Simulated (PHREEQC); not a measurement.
Part of a PHREEQC output (ion-association model, wateq4f.dat) (species under 1e-09 mol/kgw left out):

```
Initial solution 1.

-----------------------------Solution composition------------------------------

	Elements           Molality       Moles

	C(4)              1.300e-01   1.300e-01
	Cl                2.900e-03   2.900e-03
	K                 1.367e-01   1.367e-01
	P                 1.900e-03   1.900e-03

----------------------------Description of solution----------------------------

                                       pH  =   8.156      Charge balance
                                       pe  =   4.000
                        Activity of water  =   0.995
                 Ionic strength (mol/kgw)  =   1.399e-01
                       Mass of water (kg)  =   1.000e+00
                 Total alkalinity (eq/kg)  =   1.319e-01
                       Total CO2 (mol/kg)  =   1.300e-01
                       Temperature (°C)  =  20.00
                  Electrical balance (eq)  =  -2.152e-16
 Percent error, 100*(Cat-|An|)/(Cat+|An|)  =  -0.00
                               Iterations  =   9
                                  Total H  = 1.111411e+02
                                  Total O  = 5.590222e+01

----------------------------Distribution of species----------------------------

                                               Log       Log       Log    mole V
   Species          Molality    Activity  Molality  Activity     Gamma  cm³/mol

   OH-             1.313e-06   9.682e-07    -5.882    -6.014    -0.132     (0)
   H+              8.586e-09   6.980e-09    -8.066    -8.156    -0.090      0.00
   H2O             5.551e+01   9.954e-01     1.744    -0.002     0.000     18.05
C(4)          1.300e-01
   HCO3-           1.267e-01   9.751e-02    -0.897    -1.011    -0.114     (0)
   CO3-2           1.679e-03   5.883e-04    -2.775    -3.230    -0.455     (0)
   CO2             1.595e-03   1.647e-03    -2.797    -2.783     0.014     (0)
Cl            2.900e-03
   Cl-             2.900e-03   2.148e-03    -2.538    -2.668    -0.130     (0)
K             1.367e-01
   K+              1.366e-01   1.012e-01    -0.865    -0.995    -0.130     (0)
   KHPO4-          1.453e-04   1.118e-04    -3.838    -3.952    -0.114     (0)
P             1.900e-03
   HPO4-2          1.669e-03   5.667e-04    -2.778    -3.247    -0.469     (0)
   KHPO4-          1.453e-04   1.118e-04    -3.838    -3.952    -0.114     (0)
   H2PO4-          8.519e-05   6.555e-05    -4.070    -4.183    -0.114     (0)
   PO4-3           3.758e-07   3.306e-08    -6.425    -7.481    -1.056     (0)

------------------------------Saturation indices-------------------------------

  Phase               SI** log IAP   log K(293 K,   1 atm)

  CO2(g)           -1.38     -2.78   -1.41  CO2
  H2(g)           -24.31    -27.44   -3.13  H2
  H2O(g)           -1.64     -0.00    1.64  H2O
  O2(g)           -36.29    -39.14   -2.85  O2

**For a gas, SI = log10(fugacity). Fugacity = pressure * phi / 1 atm.
  For ideal gases, phi = 1.
```

### Question
What share of the P does its main species hold, and what mean charge does dissolved P carry?

### Answer
HPO4-2 holds 88 % of the P; over all its species the charge per P is -1.88.

This is a speciation only: nothing precipitates in the calculation. H3PO4, which wateq4f.dat lacks, is added to it with the constant of phreeqc.dat. Rows of some solids may be left out of the saturation table. The pe isn't typed and stays at its default of 4, so the indices of metals, sulfur and redox gases mean little.
